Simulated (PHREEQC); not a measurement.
Part of a PHREEQC output (ion-association model, wateq4f.dat) (species under 1e-09 mol/kgw left out):

```
Initial solution 1.

-----------------------------Solution composition------------------------------

	Elements           Molality       Moles

	Ca                7.136e-03   7.136e-03
	Cl                1.066e-02   1.066e-02
	K                 3.401e-03   3.401e-03
	Mg                6.992e-03   6.992e-03
	Na                8.960e-02   8.960e-02
	S(6)              5.975e-02   5.975e-02
	Sr                9.712e-05   9.712e-05

----------------------------Description of solution----------------------------

                                       pH  =   2.360
                                       pe  =  10.700
                        Activity of water  =   0.997
                 Ionic strength (mol/kgw)  =   1.541e-01
                       Mass of water (kg)  =   1.000e+00
                 Total alkalinity (eq/kg)  =  -1.221e-02
                       Temperature (°C)  =  20.00
                  Electrical balance (eq)  =   3.501e-03
 Percent error, 100*(Cat-|An|)/(Cat+|An|)  =   1.65
                               Iterations  =   6
                                  Total H  = 1.110246e+02
                                  Total O  = 5.574522e+01

----------------------------Distribution of species----------------------------

                                               Log       Log       Log    mole V
   Species          Molality    Activity  Molality  Activity     Gamma  cm³/mol

   H+              5.395e-03   4.365e-03    -2.268    -2.360    -0.092      0.00
   H2O             5.551e+01   9.971e-01     1.744    -0.001     0.000     18.05
Ca            7.136e-03
   Ca+2            3.815e-03   1.329e-03    -2.418    -2.876    -0.458     (0)
   CaSO4           3.215e-03   3.331e-03    -2.493    -2.477     0.015     (0)
   CaHSO4+         1.056e-04   8.027e-05    -3.976    -4.095    -0.119     (0)
Cl            1.066e-02
   Cl-             1.066e-02   7.821e-03    -1.972    -2.107    -0.135     (0)
K             3.401e-03
   K+              3.146e-03   2.307e-03    -2.502    -2.637    -0.135     (0)
   KSO4-           2.558e-04   1.954e-04    -3.592    -3.709    -0.117     (0)
Mg            6.992e-03
   Mg+2            3.565e-03   1.312e-03    -2.448    -2.882    -0.434     (0)
   MgSO4           3.428e-03   3.551e-03    -2.465    -2.450     0.015     (0)
Na            8.960e-02
   Na+             8.425e-02   6.398e-02    -1.074    -1.194    -0.120     (0)
   NaSO4-          5.354e-03   4.088e-03    -2.271    -2.388    -0.117     (0)
S(6)          5.975e-02
   SO4-2           4.064e-02   1.317e-02    -1.391    -1.880    -0.489     (0)
   HSO4-           6.709e-03   5.022e-03    -2.173    -2.299    -0.126     (0)
   NaSO4-          5.354e-03   4.088e-03    -2.271    -2.388    -0.117     (0)
   MgSO4           3.428e-03   3.551e-03    -2.465    -2.450     0.015     (0)
   CaSO4           3.215e-03   3.331e-03    -2.493    -2.477     0.015     (0)
   KSO4-           2.558e-04   1.954e-04    -3.592    -3.709    -0.117     (0)
   CaHSO4+         1.056e-04   8.027e-05    -3.976    -4.095    -0.119     (0)
   SrSO4           4.372e-05   4.530e-05    -4.359    -4.344     0.015     (0)
Sr            9.712e-05
   Sr+2            5.340e-05   1.873e-05    -4.272    -4.727    -0.455     (0)
   SrSO4           4.372e-05   4.530e-05    -4.359    -4.344     0.015     (0)

------------------------------Saturation indices-------------------------------

  Phase               SI** log IAP   log K(293 K,   1 atm)

  Brucite         -15.34      1.84   17.18  Mg(OH)2
  Celestite         0.01     -6.61   -6.62  SrSO4
  Epsomite         -2.60     -4.77   -2.18  MgSO4:7H2O
  Gypsum           -0.18     -4.76   -4.58  CaSO4:2H2O
  H2(g)           -26.12    -29.25   -3.13  H2
  H2O(g)           -1.64     -0.00    1.64  H2O
  Halite           -4.87     -3.30    1.57  NaCl
  Mirabilite       -2.93     -4.28   -1.35  Na2SO4:10H2O
  O2(g)           -32.67    -35.53   -2.85  O2
  Portlandite     -21.35      1.84   23.19  Ca(OH)2
  Thenardite       -4.10     -4.27   -0.17  Na2SO4

**For a gas, SI = log10(fugacity). Fugacity = pressure * phi / 1 atm.
  For ideal gases, phi = 1.
```

### Question
What share of the S does its main species hold, and what mean charge does dissolved S carry?

### Answer
SO4-2 holds 68 % of the S; over all its species the charge per S is -1.56.

This is a speciation only: nothing precipitates in the calculation. Species that the database lacks are ignored. Rows of some solids may be left out of the saturation table.
